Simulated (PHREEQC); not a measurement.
Predominance of As at 25 °C: total As 2e-05 mol/kgw, Br 0.00042, C(4) 0.027, in an inert sodium salt; pH is set by adding NaOH or an inert acid, and the ionic strength runs from 0.092 to 0.26 mol/kgw over the map. No CO2 enters from the air. The second axis is pe, inside the stability field of water, with full redox equilibrium; C(-4) is shut off. Solids allowed: Arsenolite, As_native. Others were left out.  Each point names the form that holds most of the As.

Computed with PHREEQC (ion-association model, wateq4f.dat).

Question: Which form predominates at each of these points? (1) pH 9, pe 6.5 (Eh 0.38 V); (2) pH 1, pe 11 (Eh 0.65 V); (3) pH 2, pe 5 (Eh 0.30 V); (4) pH 8, pe 6.5 (Eh 0.38 V); (5) pH 1, pe 15.5 (Eh 0.92 V); (6) pH 5, pe 14 (Eh 0.83 V); (7) pH 5, pe 5 (Eh 0.30 V).

Answer: (1) HAsO4-2; (2) H3AsO4 (aq); (3) H3AsO3 (aq); (4) HAsO4-2; (5) H3AsO4 (aq); (6) H2AsO4-; (7) H2AsO4-.

Phases and species missing from the database can't appear, and slow reactions may keep a real system off this map.  Bromine and chlorine redox is not in the database.
